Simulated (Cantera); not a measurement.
An adiabatic, constant-pressure homogeneous reactor starts with C2H4 : O2 : N2 = 1 : 4.29 : 11.1 (molar parts), at 1223 K and 1800 Torr.

Detailed kinetics in Cantera: GRI-Mech 3.0 (53 species, 325 reactions). GRI-Mech 3.0 was tuned for natural gas; its chemistry of ethylene as a main component is partial and can be far from experiment.

One state of this run: T (K) = 2770; x C2H4 = <1e-12; x O2 = 0.0751; x CO2 = 0.0901; x CH4 = <1e-12; x CH2O = 1.30e-10; x CH2 = <1e-12. x: mole fraction; the columns are a selection and need not sum to one.

Problem. Which value of t (s) does it belong to?
(A) 0.561
(B) 7.63e-5
(C) 0.000272
(D) 2.14e-5

Solution. A, 0.561
